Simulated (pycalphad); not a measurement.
Computed with pycalphad from the COST 507 light-alloy database (1999), at 1 atm. These are 1990s assessments: newer ones move some temperatures and phases. The system is extrapolated from its subsystems; higher-order compounds may be missing. Phase fractions are per mole of atoms.

**Question.** Give the equilibrium state of Ti-11.14Si-3.8Fe (at.%) at 1050 K.

**Answer.** BCC_A2, fraction 0.579, with 1.1 Si, 6.6 Fe at.%; SITI3, fraction 0.421, with 25.0 Si, no Fe at.%.

**Question.** Give the equilibrium state of Ti-11.14Si-3.8Fe (at.%) at 1450 K.

**Answer.** BCC_A2, fraction 0.770, with 3.7 Si, 4.9 Fe at.%; SI3TI5, fraction 0.230, with 36.2 Si, no Fe at.%.

Database names, with the compositions (at.%) that they take in these runs: SI3TI5: Ti 64 Si 36; SITI3: Ti 75 Si 25. BCC_A2 is bcc. An entry "none" or "no" means that the model of the phase leaves that element out.
